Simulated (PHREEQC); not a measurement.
PHREEQC input (ion-association model, phreeqc.dat):

```
SOLUTION 1
  temp 25
  units mol/kgw
  pH 7 charge
  N(5) 0.0055
  Cl 0.045
  Al 0.015
  S(6) 0.22
  Mn(2) 0.22
END
```

Output (species under 1e-12 mol/kgw left out):

```
Initial solution 1.

-----------------------------Solution composition------------------------------

	Elements           Molality       Moles

	Al                1.500e-02   1.500e-02
	Cl                4.500e-02   4.500e-02
	Mn(2)             2.200e-01   2.200e-01
	N(5)              5.500e-03   5.500e-03
	S(6)              2.200e-01   2.200e-01

----------------------------Description of solution----------------------------

                                       pH  =   2.868      Charge balance
                                       pe  =   4.000
    Specific Conductance (µS/cm,  25°C)  = 17459
                        Density (g/cm³)  =   1.02948
                               Volume (L)  =   1.00592
                        Activity of water  =   0.993
                 Ionic strength (mol/kgw)  =   4.700e-01
                       Mass of water (kg)  =   1.000e+00
                 Total alkalinity (eq/kg)  =  -5.500e-03
                       Temperature (°C)  =  25.00
                  Electrical balance (eq)  =  -7.816e-14
 Percent error, 100*(Cat-|An|)/(Cat+|An|)  =  -0.00
                               Iterations  =  13
                                  Total H  = 1.110179e+02
                                  Total O  = 5.640272e+01

----------------------------Distribution of species----------------------------

                                               Log       Log       Log    mole V
   Species          Molality    Activity  Molality  Activity     Gamma  cm³/mol

   H+              1.769e-03   1.356e-03    -2.752    -2.868    -0.116      0.00
   OH-             1.163e-11   7.414e-12   -10.934   -11.130    -0.196     -2.98
   H2O             5.551e+01   9.935e-01     1.744    -0.003     0.000     18.07
Al            1.500e-02
   AlSO4+          8.486e-03   5.689e-03    -2.071    -2.245    -0.174     (0)
   Al(SO4)2-       5.557e-03   3.726e-03    -2.255    -2.429    -0.174     (0)
   Al+3            9.517e-04   8.686e-05    -3.021    -4.061    -1.040    -40.43
   AlOH+2          2.703e-06   6.321e-07    -5.568    -6.199    -0.631    -26.71
   AlHSO4+2        2.384e-06   6.841e-07    -5.623    -6.165    -0.542     (0)
   Al(OH)2+        5.219e-09   3.629e-09    -8.282    -8.440    -0.158     (0)
Cl            4.500e-02
   Cl-             4.027e-02   2.634e-02    -1.395    -1.579    -0.184     18.67
   MnCl+           4.661e-03   3.191e-03    -2.332    -2.496    -0.164     -2.82
   MnCl2           3.293e-05   3.669e-05    -4.482    -4.435     0.047     85.89
   MnCl3-          3.887e-07   2.662e-07    -6.410    -6.575    -0.164     45.15
Mn(2)         2.200e-01
   Mn+2            1.170e-01   2.974e-02    -0.932    -1.527    -0.595    -16.72
   MnSO4           9.830e-02   1.095e-01    -1.007    -0.960     0.047     22.54
   MnCl+           4.661e-03   3.191e-03    -2.332    -2.496    -0.164     -2.82
   MnCl2           3.293e-05   3.669e-05    -4.482    -4.435     0.047     85.89
   Mn(NO3)2        1.228e-06   1.369e-06    -5.911    -5.864     0.047     41.04
   MnCl3-          3.887e-07   2.662e-07    -6.410    -6.575    -0.164     45.15
   MnOH+           8.178e-10   5.600e-10    -9.087    -9.252    -0.164     (0)
N(5)          5.500e-03
   NO3-            5.498e-03   3.400e-03    -2.260    -2.469    -0.209     30.15
   Mn(NO3)2        1.228e-06   1.369e-06    -5.911    -5.864     0.047     41.04
S(6)          2.200e-01
   SO4-2           9.837e-02   2.071e-02    -1.007    -1.684    -0.677     16.98
   MnSO4           9.830e-02   1.095e-01    -1.007    -0.960     0.047     22.54
   AlSO4+          8.486e-03   5.689e-03    -2.071    -2.245    -0.174     (0)
   Al(SO4)2-       5.557e-03   3.726e-03    -2.255    -2.429    -0.174     (0)
   HSO4-           3.731e-03   2.731e-03    -2.428    -2.564    -0.136     40.85
   AlHSO4+2        2.384e-06   6.841e-07    -5.623    -6.165    -0.542     (0)

------------------------------Saturation indices-------------------------------

  Phase               SI** log IAP   log K(298 K,   1 atm)

  Al(OH)3(a)       -6.27      4.53   10.80  Al(OH)3
  Gibbsite         -3.58      4.53    8.11  Al(OH)3
  H2(g)           -13.78    -16.89   -3.10  H2
  H2O(g)           -1.51     -0.00    1.50  H2O
  Hausmannite     -34.68     26.35   61.03  Mn3O4
  Manganite       -14.27     11.07   25.34  MnOOH
  O2(g)           -55.72    -58.61   -2.89  O2
  Pyrochroite     -11.00      4.20   15.20  Mn(OH)2
  Pyrolusite      -23.44     17.94   41.38  MnO2:H2O

**For a gas, SI = log10(fugacity). Fugacity = pressure * phi / 1 atm.
  For ideal gases, phi = 1.
```

No solid was allowed to form. Rows of some solids may be left out of the saturation table. The pe isn't typed and stays at its default of 4, so the indices of metals, sulfur and redox gases mean little. The printed conductance leaves out ions that have no diffusion coefficient in the database.
